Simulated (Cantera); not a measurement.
A closed system holds: 1 mol CH4, 0.47 mol CO2, 13 mol N2, equilibrated at 1.20 Torr.

Method: chemical equilibrium by Gibbs-energy minimisation in Cantera with the NASA 1993 tables (ideal gas, pure condensed phases). Candidate condensed phases: C, C6H6, C7H8, C8H18, H2O; 136 gas species. Kinetics and transport are ignored. All values below are at 1348 K.

Base state: N2 0.815, H2 0.125, CO 0.0590, HCN 0.000102, H 2.05e-5 (mole fractions); condensed: C(graphite).

**Question.** What changes in the equilibrium state with this change: CH4 replaced by C2H2?

**Answer.** 
```tsv
species	before	after
N2	0.815	0.870
H2	0.125	0.0669
CO	0.0590	0.0629
H	2.05e-5	1.50e-5
HCN	0.000102	7.72e-5
C(graphite), mol	0.528	1.53
```

**Question.** What changes in the equilibrium state with this change: CO2 from 0.47 to 0.074 mol?

**Answer.** 
```
species             before     after
----------------  --------  --------
N2                   0.815     0.858
H2                   0.125     0.132
CO                  0.0590   0.00977
HCN               0.000102  0.000108
H                  2.05e-5   2.10e-5
C(graphite), mol     0.528     0.924
```
